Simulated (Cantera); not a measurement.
Charge: 1 mol (CH3)2SiCl2, a varied amount of H2, 0.066 mol C3H8, held at 0.0980 bar.

Points: T (K) = 2048, 2098, 2148, 2198, 2248, 2298, 2348, 2398, 2448, 2498, 2548, 2598; n(H2) (mol) = 7.4, 12, 20, 32, 52, 86, 140, 230, 370, 610, 990.

Cantera's Mixture.equilibrate('TP', solver="vcs", rtol=1e-11, max_steps=5000) on the NASA tables stopped like this:

```
ERROR: FAILURE its = 5001!

*******************************************************************************
CanteraError thrown by MultiPhase::equilibrate:
VCS solver failed. Return code: -1
*******************************************************************************
```

Question: What got this run through?

Answer: This is not unique; one that fits is The failure is numerical, not chemical. The same input converged with solver="gibbs", rtol=1e-10, max_steps=50000, and the result passed a check of the equilibrium conditions:
```
   2048        7.4  C(gr) + SiC(b)
   2048         12  C(gr) + SiC(b)
   2048         20  C(gr) + SiC(b)
   2048         32  C(gr) + SiC(b)
   2048         52  C(gr) + SiC(b)
   2048         86  C(gr) + SiC(b)
   2048        140  C(gr) + SiC(b)
   2048        230  C(gr) + SiC(b)
   2048        370  C(gr) + SiC(b)
   2048        610  SiC(b)
   2048        990  SiC(b)
   2098        7.4  C(gr) + SiC(b)
   2098         12  C(gr) + SiC(b)
   2098         20  C(gr) + SiC(b)
   2098         32  C(gr) + SiC(b)
   2098         52  C(gr) + SiC(b)
   2098         86  C(gr) + SiC(b)
   2098        140  C(gr) + SiC(b)
   2098        230  C(gr) + SiC(b)
   2098        370  C(gr) + SiC(b)
   2098        610  SiC(b)
   2098        990  SiC(b)
   2148        7.4  C(gr) + SiC(b)
   2148         12  C(gr) + SiC(b)
   2148         20  C(gr) + SiC(b)
   2148         32  C(gr) + SiC(b)
   2148         52  C(gr) + SiC(b)
   2148         86  C(gr) + SiC(b)
   2148        140  C(gr) + SiC(b)
   2148        230  C(gr) + SiC(b)
   2148        370  SiC(b)
   2148        610  SiC(b)
   2148        990  SiC(b)
   2198        7.4  C(gr) + SiC(b)
   2198         12  C(gr) + SiC(b)
   2198         20  C(gr) + SiC(b)
   2198         32  C(gr) + SiC(b)
   2198         52  C(gr) + SiC(b)
   2198         86  C(gr) + SiC(b)
   2198        140  C(gr) + SiC(b)
   2198        230  C(gr) + SiC(b)
   2198        370  SiC(b)
   2198        610  SiC(b)
   2198        990  SiC(b)
   2248        7.4  C(gr) + SiC(b)
   2248         12  C(gr) + SiC(b)
   2248         20  C(gr) + SiC(b)
   2248         32  C(gr) + SiC(b)
   2248         52  C(gr) + SiC(b)
   2248         86  C(gr) + SiC(b)
   2248        140  C(gr) + SiC(b)
   2248        230  SiC(b)
   2248        370  SiC(b)
   2248        610  SiC(b)
   2248        990  gas only
   2298        7.4  C(gr) + SiC(b)
   2298         12  C(gr) + SiC(b)
   2298         20  C(gr) + SiC(b)
   2298         32  C(gr) + SiC(b)
   2298         52  C(gr) + SiC(b)
   2298         86  C(gr) + SiC(b)
   2298        140  C(gr) + SiC(b)
   2298        230  SiC(b)
   2298        370  SiC(b)
   2298        610  gas only
   2298        990  gas only
   2348        7.4  C(gr) + SiC(b)
   2348         12  C(gr) + SiC(b)
   2348         20  C(gr) + SiC(b)
   2348         32  C(gr) + SiC(b)
   2348         52  C(gr) + SiC(b)
   2348         86  C(gr) + SiC(b)
   2348        140  C(gr) + SiC(b)
   2348        230  SiC(b)
   2348        370  gas only
   2348        610  gas only
   2348        990  gas only
   2398        7.4  C(gr) + SiC(b)
   2398         12  C(gr) + SiC(b)
   2398         20  C(gr) + SiC(b)
   2398         32  C(gr) + SiC(b)
   2398         52  C(gr) + SiC(b)
   2398         86  C(gr) + SiC(b)
   2398        140  SiC(b)
   2398        230  gas only
   2398        370  gas only
   2398        610  gas only
   2398        990  gas only
   2448        7.4  C(gr) + SiC(b)
   2448         12  C(gr) + SiC(b)
   2448         20  C(gr) + SiC(b)
   2448         32  C(gr) + SiC(b)
   2448         52  C(gr) + SiC(b)
   2448         86  C(gr)
   2448        140  gas only
   2448        230  gas only
   2448        370  gas only
   2448        610  gas only
   2448        990  gas only
   2498        7.4  C(gr) + SiC(b)
   2498         12  C(gr) + SiC(b)
   2498         20  C(gr) + SiC(b)
   2498         32  C(gr) + SiC(b)
   2498         52  C(gr)
   2498         86  gas only
   2498        140  gas only
   2498        230  gas only
   2498        370  gas only
   2498        610  gas only
   2498        990  gas only
   2548        7.4  C(gr) + SiC(b)
   2548         12  C(gr) + SiC(b)
   2548         20  C(gr) + SiC(b)
   2548         32  C(gr)
   2548         52  C(gr)
   2548         86  gas only
   2548        140  gas only
   2548        230  gas only
   2548        370  gas only
   2548        610  gas only
   2548        990  gas only
   2598        7.4  C(gr) + SiC(b)
   2598         12  C(gr)
   2598         20  C(gr)
   2598         32  C(gr)
   2598         52  C(gr)
   2598         86  gas only
   2598        140  gas only
   2598        230  gas only
   2598        370  gas only
   2598        610  gas only
   2598        990  gas only
```

The gas is ideal and each condensed phase is pure. The feed counts by its element totals alone. The tables' values for SiCl3 are old estimates.
